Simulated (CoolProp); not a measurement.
The fluid at 293.15 K and 0.226 MPa expands adiabatically to 0.0152 MPa with isentropic efficiency 1. The same conditions are run with several fluids, on thermodynamics alone (safety and materials aside).

Computed with CoolProp (reference Helmholtz-energy equation of state of each fluid (vinyl chloride: Thol 2022; methane: Setzmann 1991; R407C: Lemmon 2003; R125: Lemmon 2005; R1234yf: Lemmon 2022)). Blends and air are pseudo-pure fits.

Question: Rank vinyl chloride, methane, R407C, R125, R1234yf by work (kJ/kg), highest first.

Answer: methane (300), vinyl chloride (84.7), R407C (62.8), R1234yf (49.8), R125 (47.4)

```
fluid           final temperature (K)                       final phase  final density (kg/m³)
--------------  ---------------------  --------------------------------  ---------------------
vinyl chloride                  221.0  two-phase, vapour fraction 0.913                  0.570
methane                         150.9                               gas                  0.195
R407C                           203.5                               gas                  0.783
R125                            224.4                               gas                  0.984
R1234yf                         227.8                               gas                  0.923
```
